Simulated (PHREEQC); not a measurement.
Make-up at 75 °C: 0.0018 mol HF, 0.069 mol (NH4)2SiF6, 0.00014 mol H3PO4 and 0.0024 mol H2SO4 per kg of water. Closed to the air; pH follows from the charge balance.

All values are PHREEQC results (ion-association model, wateq4f.dat), not measurements.

Problem. Give the saturation index SI = log(IAP/K) of SiO2(a) (SiO2), Quartz (SiO2), Chalcedony (SiO2), before anything precipitates. Which could form?

Solution. SiO2(a) -0.28; Quartz +0.71; Chalcedony +0.42. Supersaturated: Quartz, Chalcedony. (pH 2.69.)

H3PO4, which wateq4f.dat lacks, is added to it with the constant of phreeqc.dat. At this temperature some constants are extrapolated from 25 °C, and those without enthalpy data are left unchanged. SiF6-2 is the database's only silicon fluoride.

A positive SI says that a solid can form, not how fast.
